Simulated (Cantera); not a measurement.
Predominance diagram of V at 452 °C against the partial pressures of O₂ and N₂ (log10, bar). Cantera with NASA thermochemical tables; ideal gases at 1 bar, condensed phases pure. Candidates: V(s), VN(s), VO(s), V₂O₃(s), V₂O₄(s), V₂O₅(s). Only these pure phases compete in this equilibrium. VN, VO: taken at fixed stoichiometry. Not in the tables: V₃O₅ to V₆O₁₃, V₂N.

```
log p(N₂) \ log p(O₂)
        columns: -52, -48, -44, -40, -36, -32, -28, -24, -20, -16, -12, -8, -4, 0
      0  A A A A A B B B C C C D D D
   -3.2  A A A A B B B B C C C D D D
   -6.4  A A A A B B B B C C C D D D
   -9.6  A A A B B B B B C C C D D D
  -12.8  A A A B B B B B C C C D D D
    -16  A A E B B B B B C C C D D D
  -19.2  A E E B B B B B C C C D D D
  -22.4  E E E B B B B B C C C D D D
  -25.6  E E E B B B B B C C C D D D
  -28.8  E E E B B B B B C C C D D D
    -32  E E E B B B B B C C C D D D
```

A: VN(s); B: V₂O₃(s); C: V₂O₄(s); D: V₂O₅(s); E: VO(s).
